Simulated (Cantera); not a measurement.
A Cantera script and its output.

```python
import numpy as np
import cantera as ct

gas = ct.Solution("gri30.yaml")
gas.TPX = 775, 100000, {'CH4': 1, 'CO': 0.27, 'O2': 5.08, 'N2': 19.1}
inlet = ct.Reservoir(gas, clone=True)
gas.equilibrate("HP")  # start burning
reactor = ct.IdealGasConstPressureReactor(gas, energy="on", clone=False)
exhaust = ct.Reservoir(gas, clone=True)
tau = [0.44, 0.19, 0.083, 0.036, 0.016, 0.0068, 0.0029, 0.0013, 0.00055, 0.00024, 0.0001, 4.5e-05][0]
for a, b in ((inlet, reactor), (reactor, exhaust)):
    ct.MassFlowController(a, b, mdot=lambda t: reactor.mass / tau)
net = ct.ReactorNet([reactor])
show = ['CH4', 'CO', 'O2', 'C2H4', 'CH2O', 'H2O2', 'H']

rows = []
print(f"{'tau/s':>10s}{'T/K':>9s}" + "".join(f"{s:>11s}" for s in show))
for tau in [0.44, 0.19, 0.083, 0.036, 0.016, 0.0068, 0.0029, 0.0013, 0.00055, 0.00024, 0.0001, 4.5e-05]:
    net.initial_time = 0.0
    net.advance(30 * tau)
    before = gas.X
    net.advance(40 * tau)
    drift = np.max(np.abs(gas.X - before) / (gas.X + 1e-9))
    rows.append([gas.T, *gas[show].X, drift])
    print(f"{tau:10.3e}{gas.T:9.1f}" + "".join(f"{x:11.3e}" for x in gas[show].X))
```

It prints:

```
     tau/s      T/K        CH4         CO         O2       C2H4       CH2O       H2O2          H
 4.400e-01   1734.4  3.492e-06  1.018e-04  1.162e-01  2.180e-10  3.346e-07  3.417e-08  2.639e-06
 1.900e-01   1732.8  6.148e-06  1.775e-04  1.162e-01  5.092e-10  6.124e-07  4.700e-08  5.408e-06
 8.300e-02   1730.2  1.048e-05  3.094e-04  1.162e-01  1.037e-09  1.096e-06  6.620e-08  1.159e-05
 3.600e-02   1725.9  1.775e-05  5.429e-04  1.162e-01  1.937e-09  1.957e-06  9.414e-08  2.555e-05
 1.600e-02   1719.4  2.949e-05  9.366e-04  1.162e-01  3.322e-09  3.417e-06  1.320e-07  5.505e-05
 6.800e-03   1708.2  5.061e-05  1.661e-03  1.163e-01  5.631e-09  6.119e-06  1.876e-07  1.217e-04
 2.900e-03   1690.0  8.830e-05  2.930e-03  1.167e-01  9.634e-09  1.092e-05  2.659e-07  2.587e-04
 1.300e-03   1662.9  1.555e-04  4.996e-03  1.175e-01  1.758e-08  1.909e-05  3.730e-07  4.955e-04
 5.500e-04   1616.8  3.147e-04  8.921e-03  1.193e-01  4.371e-08  3.661e-05  5.549e-07  8.862e-04
 2.400e-04   1542.8  7.924e-04  1.606e-02  1.239e-01  1.997e-07  8.081e-05  8.885e-07  1.224e-03
 1.000e-04    775.0  3.929e-02  1.061e-02  1.996e-01  1.509e-18  7.768e-16  8.675e-18  4.488e-16
 4.500e-05    775.0  3.929e-02  1.061e-02  1.996e-01  2.129e-22  1.322e-16  1.641e-18  3.489e-16
```

Model: GRI-Mech 3.0 (53 species, 325 reactions), integrated in Cantera.
